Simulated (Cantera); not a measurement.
Predominance diagram of Sr at 950 K against the partial pressures of O₂ and F₂ (log10, bar). Source: NASA polynomial tables (part measured, part estimated), evaluated in Cantera. Candidates: Sr(s), SrF₂(s), SrO(s). Only these pure phases compete in this equilibrium. Not in the tables: the peroxide, oxide halides.

Q: Which phase is stable at these pairs, and which metal-bearing vapour leads over it? (-28.6, -16.2); (-11, -38.8); (-26.4, -35.5); (-11, -42); (-26.4, -25.8); (-28.6, -42); (-6.6, -22.6)

A: 
```json
[
 {"log p(O₂)": "-28.6", "log p(F₂)": "-16.2", "phase": "SrF₂(s)", "chief vapour": "SrF₂", "log p (bar)": "-14.4"},
 {"log p(O₂)": "-11", "log p(F₂)": "-38.8", "phase": "SrO(s)", "chief vapour": "SrF₂", "log p (bar)": "-16.9"},
 {"log p(O₂)": "-26.4", "log p(F₂)": "-35.5", "phase": "SrF₂(s)", "chief vapour": "SrF₂", "log p (bar)": "-14.4"},
 {"log p(O₂)": "-11", "log p(F₂)": "-42", "phase": "SrO(s)", "chief vapour": "SrF₂", "log p (bar)": "-20.1"},
 {"log p(O₂)": "-26.4", "log p(F₂)": "-25.8", "phase": "SrF₂(s)", "chief vapour": "SrF₂", "log p (bar)": "-14.4"},
 {"log p(O₂)": "-28.6", "log p(F₂)": "-42", "phase": "SrF₂(s)", "chief vapour": "SrF₂", "log p (bar)": "-14.4"},
 {"log p(O₂)": "-6.6", "log p(F₂)": "-22.6", "phase": "SrF₂(s)", "chief vapour": "SrF₂", "log p (bar)": "-14.4"}
]
```
